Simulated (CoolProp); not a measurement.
The fluid at 300.08 K and 5.11 MPa is compressed adiabatically to 38.6 MPa with isentropic efficiency 0.8. The same conditions are run with several fluids, on thermodynamics alone (safety and materials aside).

The numbers come from the reference Helmholtz-energy equation of state of each fluid (methane: Setzmann 1991; CHF3 (R23): Penoncello 2003; oxygen: Schmidt 1985) in CoolProp.

**Question.** Rank methane, CHF3 (R23), oxygen by work (kJ/kg), highest first.

**Answer.** methane (495), oxygen (276), CHF3 (R23) (45.7)

| fluid | final temperature (K) | final density (kg/m³) |
|---|---|---|
| methane | 505.6 | 131 |
| CHF3 (R23) | 357.2 | 1000 |
| oxygen | 583.7 | 226 |

Above 300 K oxygen's equation is extrapolated.
